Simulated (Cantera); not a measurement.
An isothermal, constant-pressure homogeneous reactor starts with C2H4 : O2 : N2 = 0.0028 : 0.0045 : 1 (molar parts), at 1300 K and 10.0 bar.

Computed with Cantera and GRI-Mech 3.0 (53 species, 325 reactions). GRI-Mech 3.0 was tuned for natural gas; its chemistry of ethylene as a main component is partial and can be far from experiment.

One state of this run: x C2H4 = 2.01e-5; x O2 = 4.10e-5; x N2O = 5.56e-9; x NO = 4.11e-9; x C2H6 = 6.92e-7; x NO2 = 1.09e-11. x: mole fraction; the columns are a selection and need not sum to one.

### Question
Which value of t (s) does it belong to?
A) 0.00335
B) 0.000229
C) 10.5
D) 0.187

### Answer
D, 0.187
